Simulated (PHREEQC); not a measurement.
PHREEQC input (ion-association model, phreeqc.dat):

```
SOLUTION 1
  temp 75
  units mol/kgw
  pH 7 charge
  Cl 0.4948
  Ba 0.0074
  S(6) 0.00036
  Na 0.48072
END
```

Output (species under 1e-12 mol/kgw left out):

```
Initial solution 1.

-----------------------------Solution composition------------------------------

	Elements           Molality       Moles

	Ba                7.400e-03   7.400e-03
	Cl                4.948e-01   4.948e-01
	Na                4.807e-01   4.807e-01
	S(6)              3.600e-04   3.600e-04

----------------------------Description of solution----------------------------

                                       pH  =   6.305      Charge balance
                                       pe  =   4.000
    Specific Conductance (µS/cm,  75°C)  = 101150
                        Density (g/cm³)  =   0.99457
                               Volume (L)  =   1.03526
                        Activity of water  =   0.983
                 Ionic strength (mol/kgw)  =   5.029e-01
                       Mass of water (kg)  =   1.000e+00
                 Total alkalinity (eq/kg)  =  -1.466e-16
                       Temperature (°C)  =  75.00
                  Electrical balance (eq)  =   6.575e-13
 Percent error, 100*(Cat-|An|)/(Cat+|An|)  =   0.00
                               Iterations  =   4
                                  Total H  = 1.110124e+02
                                  Total O  = 5.550766e+01

----------------------------Distribution of species----------------------------

                                               Log       Log       Log    mole V
   Species          Molality    Activity  Molality  Activity     Gamma  cm³/mol

   OH-             6.728e-07   4.073e-07    -6.172    -6.390    -0.218     -2.85
   H+              6.637e-07   4.955e-07    -6.178    -6.305    -0.127      0.00
   H2O             5.551e+01   9.833e-01     1.744    -0.007     0.000     18.48
Ba            7.400e-03
   Ba+2            7.377e-03   1.338e-03    -2.132    -2.874    -0.741     -9.40
   BaSO4           2.270e-05   2.549e-05    -4.644    -4.594     0.050     (0)
   BaOH+           1.369e-10   8.997e-11    -9.864   -10.046    -0.182     (0)
Cl            4.948e-01
   Cl-             4.948e-01   3.081e-01    -0.306    -0.511    -0.206     18.53
Na            4.807e-01
   Na+             4.806e-01   3.314e-01    -0.318    -0.480    -0.161      0.72
   NaSO4-          1.238e-04   8.283e-05    -3.907    -4.082    -0.175     17.25
S(6)          3.600e-04
   SO4-2           2.134e-04   3.801e-05    -3.671    -4.420    -0.749     19.47
   NaSO4-          1.238e-04   8.283e-05    -3.907    -4.082    -0.175     17.25
   BaSO4           2.270e-05   2.549e-05    -4.644    -4.594     0.050     (0)
   HSO4-           9.175e-09   6.510e-09    -8.037    -8.186    -0.149     42.28

------------------------------Saturation indices-------------------------------

  Phase               SI** log IAP   log K(348 K,   1 atm)

  Barite            2.23     -7.29   -9.52  BaSO4
  H2(g)           -20.81    -23.95   -3.13  H2
  H2O(g)           -0.43     -0.01    0.42  H2O
  Halite           -2.60     -0.99    1.60  NaCl
  O2(g)           -27.59    -30.69   -3.10  O2

**For a gas, SI = log10(fugacity). Fugacity = pressure * phi / 1 atm.
  For ideal gases, phi = 1.
```

This is a speciation only: nothing precipitates in the calculation. Examples of supersaturated solids here: Barite. Others may be too. At this temperature some constants are extrapolated from 25 °C, and those without enthalpy data are left unchanged. Rows of some solids may be left out of the saturation table. The pe isn't typed and stays at its default of 4, so the indices of metals, sulfur and redox gases mean little. Solids whose constants lack an enthalpy keep their 25 °C log K in the table.
